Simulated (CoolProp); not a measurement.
A simple Rankine cycle with diethyl ether: condensing at 289.15 K, boiler at 3.05 MPa, turbine inlet 457.3 K, turbine efficiency 0.8, pump efficiency 0.7, no recuperator. Each further row changes one setting.

Model: reference Helmholtz-energy equation of state, Thol 2014, in CoolProp.

```json
[
 {"case": "as stated", "thermal efficiency (%)": "19.5", "net work (kJ/kg)": "115", "heat in (kJ/kg)": "588", "turbine exit temperature (K)": "346.4", "volume ratio over the turbine": "89.5"},
 {"case": "turbine inlet 477.3 K", "thermal efficiency (%)": "19.7", "net work (kJ/kg)": "130", "heat in (kJ/kg)": "…", "turbine exit temperature (K)": "376.3", "volume ratio over the turbine": "73.5"},
 {"case": "condensing temperature 281.15 K", "thermal efficiency (%)": "20.6", "net work (kJ/kg)": "…", "heat in (kJ/kg)": "606", "turbine exit temperature (K)": "340.6", "volume ratio over the turbine": "124"},
 {"case": "boiler pressure 2.13 MPa", "thermal efficiency (%)": "18.7", "net work (kJ/kg)": "119", "heat in (kJ/kg)": "637", "turbine exit temperature (K)": "…", "volume ratio over the turbine": "46.8"},
 {"case": "turbine efficiency 0.7", "thermal efficiency (%)": "17.0", "net work (kJ/kg)": "…", "heat in (kJ/kg)": "588", "turbine exit temperature (K)": "354.7", "volume ratio over the turbine": "…"}
]
```

**Question.** Complete the blanks.

**Answer.** 
- turbine inlet 477.3 K, heat in (kJ/kg): 658
- condensing temperature 281.15 K, net work (kJ/kg): 125
- boiler pressure 2.13 MPa, turbine exit temperature (K): 370.8
- turbine efficiency 0.7, net work (kJ/kg): 99.7
- turbine efficiency 0.7, volume ratio over the turbine: 91.8
